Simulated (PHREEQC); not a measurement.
# Acid mine or pickling water

Model water analysis in mmol/kgw, 73 °C, pH 2.9, pe 10.4:

```json
[
 {"constituent": "Na", "mmol/kgw": "54"},
 {"constituent": "K", "mmol/kgw": "13"},
 {"constituent": "Ca", "mmol/kgw": "6.8"},
 {"constituent": "Mg", "mmol/kgw": "13.3"},
 {"constituent": "Cl", "mmol/kgw": "6.32"},
 {"constituent": "S(6)", "mmol/kgw": "49.7"},
 {"constituent": "B", "mmol/kgw": "0.636"},
 {"constituent": "Ba", "mmol/kgw": "0.02"},
 {"constituent": "Cu(2)", "mmol/kgw": "0.892"}
]
```

Valence states are taken as typed.

Computed with PHREEQC (ion-association model, wateq4f.dat).

Question: Give the saturation index SI = log(IAP/K) of Mirabilite (Na2SO4:10H2O), Halite (NaCl), before anything precipitates. Which could form?

Answer: Mirabilite -5.70; Halite -5.42. All of them are undersaturated. (pH 2.90.)

At this temperature some constants are extrapolated from 25 °C, and those without enthalpy data are left unchanged.

A positive SI says that a solid can form, not how fast.
